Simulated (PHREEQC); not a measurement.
PHREEQC input (ion-association model, wateq4f.dat):

```
SOLUTION 1
  temp 25
  units mol/kgw
  pH 7 charge
  Cl 0.0405
  S(6) 0.086
  Zn 0.086
END
```

Output (species under 1e-08 mol/kgw left out):

```
Initial solution 1.

-----------------------------Solution composition------------------------------

	Elements           Molality       Moles

	Cl                4.050e-02   4.050e-02
	S(6)              8.600e-02   8.600e-02
	Zn                8.600e-02   8.600e-02

----------------------------Description of solution----------------------------

                                       pH  =   1.755      Charge balance
                                       pe  =   4.000
                        Activity of water  =   0.997
                 Ionic strength (mol/kgw)  =   2.066e-01
                       Mass of water (kg)  =   1.000e+00
                 Total alkalinity (eq/kg)  =  -4.050e-02
                       Temperature (°C)  =  25.00
                  Electrical balance (eq)  =   4.962e-12
 Percent error, 100*(Cat-|An|)/(Cat+|An|)  =   0.00
                               Iterations  =  11
                                  Total H  = 1.110529e+02
                                  Total O  = 5.585022e+01

----------------------------Distribution of species----------------------------

                                               Log       Log       Log    mole V
   Species          Molality    Activity  Molality  Activity     Gamma  cm³/mol

   H+              2.209e-02   1.759e-02    -1.656    -1.755    -0.099      0.00
   H2O             5.551e+01   9.967e-01     1.744    -0.001     0.000     18.07
Cl            4.050e-02
   Cl-             3.876e-02   2.749e-02    -1.412    -1.561    -0.149     (0)
   ZnCl+           1.672e-03   1.197e-03    -2.777    -2.922    -0.145     (0)
   ZnCl2           3.286e-05   3.446e-05    -4.483    -4.463     0.021     (0)
   ZnCl3-          1.485e-06   1.063e-06    -5.828    -5.974    -0.145     (0)
   ZnCl4-2         4.973e-08   1.464e-08    -7.303    -7.834    -0.531     (0)
S(6)          8.600e-02
   ZnSO4           2.828e-02   2.966e-02    -1.548    -1.528     0.021     (0)
   SO4-2           2.707e-02   7.822e-03    -1.567    -2.107    -0.539     (0)
   HSO4-           1.841e-02   1.338e-02    -1.735    -1.874    -0.139     (0)
   Zn(SO4)2-2      6.118e-03   1.886e-03    -2.213    -2.725    -0.511     (0)
Zn            8.600e-02
   Zn+2            4.989e-02   1.618e-02    -1.302    -1.791    -0.489     (0)
   ZnSO4           2.828e-02   2.966e-02    -1.548    -1.528     0.021     (0)
   Zn(SO4)2-2      6.118e-03   1.886e-03    -2.213    -2.725    -0.511     (0)
   ZnCl+           1.672e-03   1.197e-03    -2.777    -2.922    -0.145     (0)
   ZnCl2           3.286e-05   3.446e-05    -4.483    -4.463     0.021     (0)
   ZnCl3-          1.485e-06   1.063e-06    -5.828    -5.974    -0.145     (0)
   ZnCl4-2         4.973e-08   1.464e-08    -7.303    -7.834    -0.531     (0)

------------------------------Saturation indices-------------------------------

  Phase               SI** log IAP   log K(298 K,   1 atm)

  Bianchite        -2.14     -3.91   -1.76  ZnSO4:6H2O
  Goslarite        -1.95     -3.91   -1.96  ZnSO4:7H2O
  H2(g)           -11.51    -14.66   -3.15  H2
  H2O(g)           -1.51     -0.00    1.51  H2O
  O2(g)           -60.17    -63.06   -2.89  O2
  Zincite(c)       -9.42      1.72   11.14  ZnO
  Zincosite        -6.91     -3.90    3.01  ZnSO4
  Zn(OH)2-a       -10.73      1.72   12.45  Zn(OH)2
  Zn(OH)2-b       -10.03      1.72   11.75  Zn(OH)2
  Zn(OH)2-c       -10.48      1.72   12.20  Zn(OH)2
  Zn(OH)2-e        -9.78      1.72   11.50  Zn(OH)2
  Zn(OH)2-g        -9.99      1.72   11.71  Zn(OH)2
  Zn2(OH)2SO4      -9.68     -2.18    7.50  Zn2(OH)2SO4
  Zn2(OH)3Cl      -15.08      0.12   15.20  Zn2(OH)3Cl
  Zn3O(SO4)2      -25.10     -6.08   19.02  ZnO:2ZnSO4
  Zn4(OH)6SO4     -27.15      1.25   28.40  Zn4(OH)6SO4
  Zn5(OH)8Cl2     -36.55      1.95   38.50  Zn5(OH)8Cl2
  ZnCl2           -11.94     -4.91    7.03  ZnCl2
  ZnMetal         -35.55     -9.79   25.76  Zn
  ZnO(a)           -9.59      1.72   11.31  ZnO
  ZnSO4:H2O        -3.33     -3.90   -0.57  ZnSO4:H2O

**For a gas, SI = log10(fugacity). Fugacity = pressure * phi / 1 atm.
  For ideal gases, phi = 1.
```

Precipitation was switched off in this run. Species that the database lacks are ignored. Rows of some solids may be left out of the saturation table. The pe isn't typed and stays at its default of 4, so the indices of metals, sulfur and redox gases mean little.
